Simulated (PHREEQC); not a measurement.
Part of a PHREEQC output (ion-association model, wateq4f.dat) (species under 1e-09 mol/kgw left out):

```
Initial solution 1.

-----------------------------Solution composition------------------------------

	Elements           Molality       Moles

	B                 2.800e-03   2.800e-03
	N(5)              4.600e-02   4.600e-02
	Ni                2.300e-02   2.300e-02
	S(6)              2.000e-03   2.000e-03

----------------------------Description of solution----------------------------

                                       pH  =   2.511      Charge balance
                                       pe  =   4.000
                        Activity of water  =   0.999
                 Ionic strength (mol/kgw)  =   7.131e-02
                       Mass of water (kg)  =   1.000e+00
                 Total alkalinity (eq/kg)  =  -4.000e-03
                       Temperature (°C)  =  55.00
                  Electrical balance (eq)  =   4.844e-15
 Percent error, 100*(Cat-|An|)/(Cat+|An|)  =   0.00
                               Iterations  =   8
                                  Total H  = 1.110248e+02
                                  Total O  = 5.566062e+01

----------------------------Distribution of species----------------------------

                                               Log       Log       Log    mole V
   Species          Molality    Activity  Molality  Activity     Gamma  cm³/mol

   H+              3.710e-03   3.085e-03    -2.431    -2.511    -0.080      0.00
   H2O             5.551e+01   9.987e-01     1.744    -0.001     0.000     18.28
B             2.800e-03
   H3BO3           2.800e-03   2.846e-03    -2.553    -2.546     0.007     (0)
   H2BO3-          1.145e-09   8.730e-10    -8.941    -9.059    -0.118     (0)
N(5)          4.600e-02
   NO3-            4.600e-02   3.539e-02    -1.337    -1.451    -0.114     (0)
Ni            2.300e-02
   Ni+2            2.222e-02   8.663e-03    -1.653    -2.062    -0.409     (0)
   NiSO4           7.768e-04   7.896e-04    -3.110    -3.103     0.007     (0)
   Ni(SO4)2-2      3.181e-08   1.240e-08    -7.497    -7.907    -0.409     (0)
   NiOH+           3.329e-09   2.631e-09    -8.478    -8.580    -0.102     (0)
S(6)          2.000e-03
   SO4-2           9.331e-04   3.697e-04    -3.030    -3.432    -0.402     (0)
   NiSO4           7.768e-04   7.896e-04    -3.110    -3.103     0.007     (0)
   HSO4-           2.900e-04   2.288e-04    -3.538    -3.640    -0.103     (0)
   Ni(SO4)2-2      3.181e-08   1.240e-08    -7.497    -7.907    -0.409     (0)

------------------------------Saturation indices-------------------------------

  Phase               SI** log IAP   log K(328 K,   1 atm)

  Bunsenite        -7.89      2.96   10.85  NiO
  H2(g)           -13.02    -16.29   -3.27  H2
  H2O(g)           -0.81     -0.00    0.80  H2O
  Morenosite       -3.34     -5.50   -2.16  NiSO4:7H2O
  Ni(OH)2          -9.88      2.96   12.84  Ni(OH)2
  Ni4(OH)6SO4     -28.62      3.38   32.00  Ni4(OH)6SO4
  O2(g)           -47.96    -51.01   -3.05  O2
  Retgersite       -3.53     -5.50   -1.97  NiSO4:6H2O

**For a gas, SI = log10(fugacity). Fugacity = pressure * phi / 1 atm.
  For ideal gases, phi = 1.
```

Task: What share of the S does its main species hold, and what mean charge does dissolved S carry?

Result: SO4-2 holds 47 % of the S; over all its species the charge per S is -1.08.

Precipitation was switched off in this run. At this temperature some constants are extrapolated from 25 °C, and those without enthalpy data are left unchanged. Rows of some solids may be left out of the saturation table. The pe isn't typed and stays at its default of 4, so the indices of metals, sulfur and redox gases mean little. Solids whose constants lack an enthalpy keep their 25 °C log K in the table.
